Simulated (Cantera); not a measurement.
What does this Cantera script print?

```python
import numpy as np
import cantera as ct

gas_names = """
    K O3 SO3 O2 S2
""".split()
cond_names = """
    K2SO4(a) K2SO4(b) K2SO4(L) S(cr1) S(cr2) S(L) K(cr) K(L)
""".split()


def load(file, names, dense=False):
    # The tables refer to 1 bar. Condensed volumes are neglected.
    table = {s.name: s for s in ct.Species.list_from_file(file)}
    out = []
    for n in names:
        d = dict(table[n].input_data)
        d["thermo"] = dict(d["thermo"], **{"reference-pressure": 1e5})
        if dense:
            d["equation-of-state"] = {"model": "constant-volume", "density": "1e6 g/cm^3"}
        out.append(ct.Species.from_dict(d))
    return out


species = {s.name: s for s in load("nasa_gas.yaml", gas_names) + load("nasa_condensed.yaml", cond_names)}
# Each term lists the table entries of one substance; the one whose range holds T is used.
reactions = {
    '6 K(g) + O3(g) + 3 SO3(g) = 3 K2SO4':
        [(-6, ['K']), (-1, ['O3']), (-3, ['SO3']), (3, ['K2SO4(a)', 'K2SO4(b)', 'K2SO4(L)'])],
    '3 K2SO4 + S = 4 SO3(g) + 6 K':
        [(-3, ['K2SO4(a)', 'K2SO4(b)', 'K2SO4(L)']), (-1, ['S(cr1)', 'S(cr2)', 'S(L)']), (4, ['SO3']), (6, ['K(cr)', 'K(L)'])],
    '2 K2SO4 = 4 K(g) + 4 O2(g) + S2(g)':
        [(-2, ['K2SO4(a)', 'K2SO4(b)', 'K2SO4(L)']), (4, ['K']), (4, ['O2']), (1, ['S2'])],
}


def pick(names, T):
    return next(species[n] for n in names if species[n].thermo.min_temp <= T <= species[n].thermo.max_temp)


results = []
for label, terms in reactions.items():
    print(label)
    print("     T/K   dH/kJ  dS/(J/K)   dG/kJ   log10 K")
    for T in [423, 498, 573, 648, 723, 798, 873, 948, 1023]:
        used = [(nu, pick(names, T)) for nu, names in terms]
        dH = sum(nu * s.thermo.h(T) for nu, s in used) / 1e6
        dS = sum(nu * s.thermo.s(T) for nu, s in used) / 1e3
        dG = dH - T * dS / 1e3
        logK = -dG * 1e6 / (ct.gas_constant * T * np.log(10))
        results.append((label, T, dH, dS, dG, logK, [s.name for _, s in used]))
        print(f"{T:8g} {dH:8.1f} {dS:8.1f} {dG:8.1f} {logK:8.2f}")
```

Output:

```
6 K(g) + O3(g) + 3 SO3(g) = 3 K2SO4
     T/K   dH/kJ  dS/(J/K)   dG/kJ   log10 K
     423  -3790.2  -1412.6  -3192.6   394.24
     498  -3781.7  -1394.2  -3087.4   323.83
     573  -3772.2  -1376.4  -2983.5   271.97
     648  -3761.4  -1358.7  -2880.9   232.22
     723  -3749.0  -1340.6  -2779.7   200.82
     798  -3734.8  -1322.0  -2679.8   175.41
     873  -3694.5  -1274.5  -2581.9   154.48
     948  -3682.4  -1261.2  -2486.8   137.02
    1023  -3669.2  -1247.8  -2392.7   122.17
3 K2SO4 + S = 4 SO3(g) + 6 K
     T/K   dH/kJ  dS/(J/K)   dG/kJ   log10 K
     423   2736.6    877.6   2365.4  -292.09
     498   2730.9    865.2   2300.1  -241.25
     573   2724.0    852.3   2235.7  -203.80
     648   2716.0    839.2   2172.2  -175.10
     723   2706.7    825.6   2109.8  -152.42
     798   2695.7    811.2   2048.4  -134.08
     873   2658.6    767.4   1988.6  -118.98
     948   2649.6    757.6   1931.4  -106.42
    1023   2639.9    747.7   1875.0   -95.73
2 K2SO4 = 4 K(g) + 4 O2(g) + S2(g)
     T/K   dH/kJ  dS/(J/K)   dG/kJ   log10 K
     423   3354.0   1323.0   2794.3  -345.06
     498   3348.7   1311.5   2695.5  -282.73
     573   3342.3   1299.5   2597.6  -236.80
     648   3334.7   1287.2   2500.6  -201.57
     723   3325.9   1274.3   2404.6  -173.72
     798   3315.7   1260.9   2309.5  -151.17
     873   3288.1   1228.3   2215.7  -132.57
     948   3279.2   1218.5   2124.0  -117.03
    1023   3269.5   1208.7   2033.0  -103.80
```

Source: NASA polynomial tables (part measured, part estimated), evaluated in Cantera. Condensed species are held in their standard states even where they would react or evaporate.
